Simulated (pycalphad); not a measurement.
CALPHAD calculation (pycalphad, COST 507 light-alloy database (1999)), 1 atm. The database dates from 1999; later assessments differ in places, in temperatures and in the compounds included. Amounts are mole fractions of atoms.

Q: Give the equilibrium state of Mg-0.8577Cu-0.471Si (wt.%) at 690 K.

A: 
```
T = 690.00 K, P = 101325 Pa, N = 1 mol of atoms
G = -27736 J/mol, H = 10245 J/mol, S = 55.05 J/(mol K)  (SER reference)
chemical potentials (J/mol): Mg -27447, Cu -54968, Si -75757
phase             fraction      x(Mg)      x(Cu)      x(Si)
HCP_A3              0.9784     0.9998   0.000213   2.61e-07
MG2SI               0.0123     0.6667       none     0.3333
CUMG2               0.0093     0.6667     0.3333       none
```

Q: Give the equilibrium state of Mg-0.8577Cu-0.471Si (wt.%) at 770 K.

A: hcp, fraction 0.969, with 0.11 Cu, <0.01 Si wt.%; liquid, fraction 0.019, with 31.5 Cu, 1.4 Si wt.%; MG2SI, fraction 0.011, with no Cu, 36.6 Si wt.%.

Database names, with the compositions (at.%) that they take in these runs: MG2SI: Mg 67 Si 33; CUMG2: Mg 67 Cu 33. HCP_A3 is hcp. An entry "none" or "no" means that the model of the phase leaves that element out.
